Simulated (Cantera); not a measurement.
Source: NASA polynomial tables (part measured, part estimated), evaluated in Cantera. Values are per mole of reaction as written; species without (g) are pure solids or liquids, kept so even where they would boil at 1 bar. VN, VO: taken at fixed stoichiometry.

2 OH(g) + VN = V + H2(g) + NO2(g), with ΔH° = 172.6 kJ and ΔS° = -5.0 J/K at 300 K.

Problem. How far is the shortcut ΔG° ≈ ΔH°(300 K) − T·ΔS°(300 K) from the full temperature-dependent value at 1848, 1898, 1948, 1998, 2048 K?

Solution. 
```tsv
T (K)	shortcut (kJ)	full (kJ)	difference (kJ)	difference in log10 K
1848	181.9	189.8	-7.8	0.22
1898	182.2	190.3	-8.2	0.22
1948	182.4	190.9	-8.5	0.23
1998	182.7	191.5	-8.8	0.23
2048	182.9	192.1	-9.2	0.23
```
The shortcut ignores the heat-capacity change of the reaction.
